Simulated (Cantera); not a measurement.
A Cantera script and its output.

```python
import numpy as np
import cantera as ct

gas = ct.Solution("gri30.yaml")
gas.TPX = 1550, 46000, {'C2H4': 1, 'O2': 1.36, 'N2': 7.9}
reactor = ct.IdealGasConstPressureReactor(gas, energy="on", clone=False)
net = ct.ReactorNet([reactor])
net.rtol, net.atol = 1e-08, 1e-16
show = ['C2H4', 'O2', 'C2H6', 'CH2', 'OH', 'HO2', 'CH2CO']
times = np.geomspace(9e-06, 0.3, 10)

steps = ct.SolutionArray(gas, extra=["t"])
rows = []
print(f"{'t/s':>10s}{'T/K':>9s}{'P/Pa':>11s}" + "".join(f"{s:>11s}" for s in show))
for t in times:
    while net.time < t:
        t_next = net.step()
        steps.append(gas.state, t=t_next)
    rows.append([np.interp(t, steps.t, y) for y in (steps.T, steps.P, *steps(*show).X.T)])
    print(f"{t:10.3e}{rows[-1][0]:9.1f}{rows[-1][1]:11.4g}" + "".join(f"{x:11.3e}" for x in rows[-1][2:]))
rate = np.gradient(steps.T, steps.t)
print("integrator steps:", len(steps.t))
if steps.T.max() > steps.T[0] + 200:
    print(f"time of steepest temperature rise: {steps.t[rate.argmax()]:.4e} s")
gas.TPX = 1550, 46000, {'C2H4': 1, 'O2': 1.36, 'N2': 7.9}
gas.equilibrate("HP")
print(f"equilibrium (HP): T = {gas.T:.1f} K  " + "  ".join(f"{s} {gas[s].X[0]:.3e}" for s in show))
```

It prints:

```
       t/s      T/K       P/Pa       C2H4         O2       C2H6        CH2         OH        HO2      CH2CO
 9.000e-06   1549.9    4.6e+04  9.745e-02  1.326e-01  1.039e-13  6.723e-12  1.675e-08  1.587e-07  1.926e-07
 2.863e-05   1549.9    4.6e+04  9.729e-02  1.324e-01  7.935e-09  5.788e-09  3.558e-06  3.922e-05  4.902e-05
 9.106e-05   2495.9    4.6e+04  3.756e-05  1.899e-03  1.034e-07  1.958e-04  1.645e-03  4.894e-07  1.067e-04
 2.896e-04   2548.4    4.6e+04  4.877e-06  3.439e-06  1.924e-08  3.924e-05  6.076e-04  2.530e-09  1.642e-05
 9.213e-04   2534.9    4.6e+04  1.640e-07  3.114e-06  6.494e-10  6.856e-06  5.429e-04  2.031e-09  1.587e-06
 2.931e-03   2514.7    4.6e+04  1.558e-13  5.973e-06  4.730e-19  2.546e-10  7.325e-04  3.199e-09  1.651e-11
 9.322e-03   2492.5    4.6e+04  8.992e-19  1.221e-05  4.590e-24  1.320e-12  1.022e-03  5.308e-09  1.241e-14
 2.965e-02   2491.5    4.6e+04  7.281e-19  1.306e-05  3.359e-24  1.153e-12  1.054e-03  5.580e-09  1.048e-14
 9.431e-02   2491.7    4.6e+04  7.186e-19  1.308e-05  3.285e-24  1.139e-12  1.055e-03  5.593e-09  1.036e-14
 3.000e-01   2491.7    4.6e+04  7.186e-19  1.308e-05  3.285e-24  1.139e-12  1.055e-03  5.593e-09  1.036e-14
integrator steps: 1711
time of steepest temperature rise: 5.3442e-05 s
equilibrium (HP): T = 2491.7 K  C2H4 7.708e-19  O2 1.308e-05  C2H6 3.871e-24  CH2 1.212e-12  OH 1.055e-03  HO2 5.593e-09  CH2CO 1.115e-14
```

Model: GRI-Mech 3.0 (53 species, 325 reactions), integrated in Cantera. GRI-Mech 3.0 was tuned for natural gas; its chemistry of ethylene as a main component is partial and can be far from experiment.
